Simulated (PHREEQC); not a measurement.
PHREEQC input (ion-association model, phreeqc.dat):

```
SOLUTION 1
  temp 25
  units mmol/kgw
  pH 3.28
  pe 10.5
  Na 6.75 charge
  K 0.725
  Ca 3.02
  Mg 0.755
  Cl 13.3
  S(6) 5.97
  Si 0.272
END
```

Output (species under 1e-10 mol/kgw left out):

```
Initial solution 1.

-----------------------------Solution composition------------------------------

	Elements           Molality       Moles

	Ca                3.020e-03   3.020e-03
	Cl                1.330e-02   1.330e-02
	K                 7.250e-04   7.250e-04
	Mg                7.550e-04   7.550e-04
	Na                1.621e-02   1.621e-02  Charge balance
	S(6)              5.970e-03   5.970e-03
	Si                2.720e-04   2.720e-04

----------------------------Description of solution----------------------------

                                       pH  =   3.280
                                       pe  =  10.500
    Specific Conductance (µS/cm,  25°C)  = 2759
                        Density (g/cm³)  =   0.99838
                               Volume (L)  =   1.00324
                        Activity of water  =   0.999
                 Ionic strength (mol/kgw)  =   3.119e-02
                       Mass of water (kg)  =   1.000e+00
                 Total alkalinity (eq/kg)  =  -7.564e-04
                       Temperature (°C)  =  25.00
                  Electrical balance (eq)  =   6.765e-17
 Percent error, 100*(Cat-|An|)/(Cat+|An|)  =   0.00
                               Iterations  =   8
                                  Total H  = 1.110143e+02
                                  Total O  = 5.553118e+01

----------------------------Distribution of species----------------------------

                                               Log       Log       Log    mole V
   Species          Molality    Activity  Molality  Activity     Gamma  cm³/mol

   H+              6.014e-04   5.248e-04    -3.221    -3.280    -0.059      0.00
   H2O             5.551e+01   9.993e-01     1.744    -0.000     0.000     18.07
Ca            3.020e-03
   Ca+2            2.437e-03   1.296e-03    -2.613    -2.887    -0.274    -17.73
   CaSO4           5.804e-04   5.845e-04    -3.236    -3.233     0.003      7.50
   CaHSO4+         2.379e-06   2.016e-06    -5.624    -5.695    -0.072     (0)
Cl            1.330e-02
   Cl-             1.330e-02   1.122e-02    -1.876    -1.950    -0.074     18.21
K             7.250e-04
   K+              7.125e-04   6.003e-04    -3.147    -3.222    -0.074      9.13
   KSO4-           1.252e-05   1.069e-05    -4.902    -4.971    -0.069     34.24
Mg            7.550e-04
   Mg+2            5.723e-04   3.096e-04    -3.242    -3.509    -0.267    -21.42
   MgSO4           1.827e-04   1.840e-04    -3.738    -3.735     0.003      5.84
Na            1.621e-02
   Na+             1.601e-02   1.361e-02    -1.796    -1.866    -0.070     -1.27
   NaSO4-          2.026e-04   1.730e-04    -3.693    -3.762    -0.069     15.01
S(6)          5.970e-03
   SO4-2           4.837e-03   2.535e-03    -2.315    -2.596    -0.281     15.06
   CaSO4           5.804e-04   5.845e-04    -3.236    -3.233     0.003      7.50
   NaSO4-          2.026e-04   1.730e-04    -3.693    -3.762    -0.069     15.01
   MgSO4           1.827e-04   1.840e-04    -3.738    -3.735     0.003      5.84
   HSO4-           1.526e-04   1.294e-04    -3.816    -3.888    -0.072     40.41
   KSO4-           1.252e-05   1.069e-05    -4.902    -4.971    -0.069     34.24
   CaHSO4+         2.379e-06   2.016e-06    -5.624    -5.695    -0.072     (0)
Si            2.720e-04
   H4SiO4          2.720e-04   2.740e-04    -3.565    -3.562     0.003     52.08

------------------------------Saturation indices-------------------------------

  Phase               SI** log IAP   log K(298 K,   1 atm)

  Chalcedony       -0.01     -3.56   -3.55  SiO2
  Chrysotile      -30.17      2.03   32.20  Mg3Si2O5(OH)4
  Gypsum           -0.90     -5.48   -4.58  CaSO4:2H2O
  H2(g)           -27.61    -30.71   -3.10  H2
  H2O(g)           -1.50     -0.00    1.50  H2O
  Halite           -5.39     -3.82    1.57  NaCl
  O2(g)           -28.07    -30.96   -2.89  O2
  Quartz            0.42     -3.56   -3.98  SiO2
  Sepiolite       -20.35     -4.59   15.76  Mg2Si3O7.5OH:3H2O
  Sepiolite(d)    -23.25     -4.59   18.66  Mg2Si3O7.5OH:3H2O
  SiO2(a)          -0.85     -3.56   -2.71  SiO2
  Sylvite          -6.07     -5.17    0.90  KCl
  Talc            -26.49     -5.10   21.40  Mg3Si4O10(OH)2

**For a gas, SI = log10(fugacity). Fugacity = pressure * phi / 1 atm.
  For ideal gases, phi = 1.
```

This is a speciation only: nothing precipitates in the calculation. The solution is supersaturated, for example in Quartz (slow to form), so a real one may precipitate; this is no full list. Species that the database lacks are ignored. Rows of some solids may be left out of the saturation table.
